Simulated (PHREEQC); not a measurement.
# Geothermal or formation water: speciation

Model water analysis in mmol/kgw, 40 °C, pH 6.61:

```
constituent           mmol/kgw
--------------------  --------
Na                        74.4
K                        0.997
Ca                           3
Mg                        4.16
Cl                        84.6
S(6)                      2.72
Alkalinity (meq/kgw)  0.000222
Ba                      0.0195
```

Valence states are taken as typed.

Computed with PHREEQC (Pitzer model, pitzer.dat).

```yaml
ionic_strength: 0.0998 mol/kgw
specific_conductance: 12700 µS/cm
density: 0.996 g/cm³
osmotic_coefficient: 0.919
charge_balance_error: -0.2 %
```

```csv
species,molality,activity,log γ
Cl-,0.0846,0.0647,-0.116
Na+,0.0744,0.0583,-0.106
Mg+2,0.00416,0.00151,-0.439
Ca+2,0.00300,0.00103,-0.465
SO4-2,0.00272,0.000760,-0.554
K+,0.000997,0.000770,-0.112
Ba+2,1.95e-5,6.68e-6,-0.465
HCO3-,3.66e-7,3.09e-7,-0.073
H+,3.08e-7,2.46e-7,-0.099
OH-,1.61e-7,1.19e-7,-0.132
CO2,1.45e-7,1.47e-7,0.006
```

This is a speciation only: nothing precipitates in the calculation. Saturation is exceeded, for instance for Barite; the values hold only as long as no solid forms. Species that the database lacks are ignored. At this temperature some constants are extrapolated from 25 °C, and those without enthalpy data are left unchanged.
